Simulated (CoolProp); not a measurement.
A single-stage vapour-compression cycle with the fluid: evaporating at 193.15 K (dew point), condensing at 234.15 K (bubble point), superheat 10 K, subcooling 2 K, compressor efficiency 0.9, no pressure losses. The same conditions are run with several fluids, on thermodynamics alone (safety and materials aside).

The numbers come from the reference Helmholtz-energy equation of state of each fluid (R125: Lemmon 2005; propylene: Lemmon 2013; CH2F2 (R32): Tillner-Roth 1997; CH3F (R41): Lemmon 2006; hydrogen chloride: Thol 2018; CHF3 (R23): Penoncello 2003) in CoolProp.

| fluid | cooling COP | pressure ratio | discharge temperature (K) | refrigerating effect (kJ/kg) | volumetric capacity (kJ/m³) |
|---|---|---|---|---|---|
| R125 | 3.59 | 10.0 | 264.9 | 144 | 160 |
| propylene | 3.60 | 8.45 | 288.1 | 401 | 176 |
| CH2F2 (R32) | 3.38 | 9.95 | 338.0 | 357 | 207 |
| CH3F (R41) | 3.37 | 6.45 | 323.7 | 419 | 806 |
| hydrogen chloride | 3.29 | 5.95 | 350.9 | 381 | 1130 |
| CHF3 (R23) | 3.40 | 6.45 | 295.5 | 194 | 949 |
